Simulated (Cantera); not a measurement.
**Thermodynamics of silicon etching in halogen gases, feed Si + Br2 + N2**

A closed system holds: 1 mol Si, 4.8 mol Br2, 1.3 mol N2, equilibrated at 74.0 Pa.

Equilibrium computed with Cantera from the NASA thermochemical tables; the gas is ideal and each condensed phase is pure. Candidate condensed phases: Br2, Si, Si3N4; 13 gas species. The tables' values for SiBr3, SiBr are old estimates; treat these amounts as uncertain. Rates play no part.

```csv
T (K),log p Br,log p Br2,log p N2,log p SiBr4,log p SiBr2,log p SiBr3
1048,-3.78,-3.55,-3.78,-3.89,-11.30,-8.71
1098,-3.61,-3.66,-3.80,-3.92,-10.34,-8.18
1148,-3.49,-3.81,-3.83,-3.95,-9.42,-7.66
1198,-3.40,-4.01,-3.86,-3.98,-8.52,-7.17
1248,-3.35,-4.25,-3.88,-4.00,-7.64,-6.68
1298,-3.31,-4.51,-3.90,-4.01,-6.78,-6.21
1348,-3.30,-4.77,-3.91,-4.03,-5.96,-5.76
1398,-3.29,-5.02,-3.92,-4.08,-5.23,-5.37
1448,-3.27,-5.25,-3.94,-4.23,-4.66,-5.12
1498,-3.26,-5.46,-3.98,-4.58,-4.33,-5.09
1548,-3.25,-5.67,-4.00,-5.08,-4.20,-5.24
1598,-3.25,-5.87,-4.01,-5.64,-4.15,-5.47
1648,-3.25,-6.07,-4.01,-6.20,-4.14,-5.71
```
log p: log10 of the partial pressure in bar; nothing condenses.

From 1048 K to 1648 K nothing is condensed. The main Si-bearing gas is SiBr4 at 1048 K and SiBr2 at 1648 K.
